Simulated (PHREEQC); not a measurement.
Solution (25 °C): 1.05 mol/kgw MgCl2, 0.00015 mol/kgw Na2SO4 and 0.013 mol/kgw KCl. Closed to the air; pH follows from the charge balance.

Model: Pitzer model, pitzer.dat, run in PHREEQC.

Problem. Give the saturation index SI = log(IAP/K) of Sylvite (KCl), Epsomite (MgSO4:7H2O), before anything precipitates. Which could form?

Solution. Sylvite -2.83; Epsomite -4.19. All of them are undersaturated.

A positive SI says that a solid can form, not how fast.
